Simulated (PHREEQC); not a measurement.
0.13 g of hydrous ferric oxide (600 m²/g; 0.2 weak and 0.005 strong sites per Fe, Dzombak-Morel constants, diffuse double layer) in 1 kg of water with 0.001 mol/kgw of an inert sodium salt and 0.0045 mmol/kgw NaF and 0.017 mmol/kgw CdCl2, at 25 °C; the pH is set by adding NaOH or the inert anion's acid. O2 is buffered at 0.21 atm. CO2 from the air is kept out. Nothing may precipitate in this run.

Base run: PHREEQC, ion-association model, wateq4f.dat. Each further column changes one thing. The table gives F sorbed (%).

```
pH     base  no electrostatic term (-no_edl)  background salt from 0.001 to 0.0001 mol/kgw  oxide from 0.13 to 0.65 g/kgw  0.001 mol/kgw Ag2SO4 added
-----  ----  -------------------------------  --------------------------------------------  -----------------------------  --------------------------
3      96.6                              0.3                                          97.5                           99.2                         3.3
3.67   97.2                              0.5                                          98.3                           99.4                         5.8
4.33   94.9                              0.7                                             …                           98.9                           …
5      86.6                              0.7                                          89.9                           97.1                         7.1
5.67   65.1                              0.7                                          69.2                           90.5                         6.8
6.33   33.5                              0.8                                          36.0                              …                         5.9
7.67    2.9                              0.9                                             …                           11.7                         1.7
8.33    0.7                              0.8                                           0.7                            2.9                         0.4
9       0.2                              0.5                                           0.2                            0.7                         0.1
9.67    0.0                              0.2                                           0.0                            0.2                         0.0
10.33   0.0                              0.0                                           0.0                            0.0                         0.0
11      0.0                              0.0                                           0.0                            0.0                         0.0
```

**Question.** Some entries are withheld; supply them.

**Answer.** 
- 4.33, background salt from 0.001 to 0.0001 mol/kgw: 96.7
- 4.33, 0.001 mol/kgw Ag2SO4 added: 6.9
- 6.33, oxide from 0.13 to 0.65 g/kgw: 71.5
- 7.67, background salt from 0.001 to 0.0001 mol/kgw: 3.0

The oxide is taken as insoluble; below pH 4 it would dissolve. In at least one series the solution becomes supersaturated in solids that the run did not let form, among them Cd(OH)2.
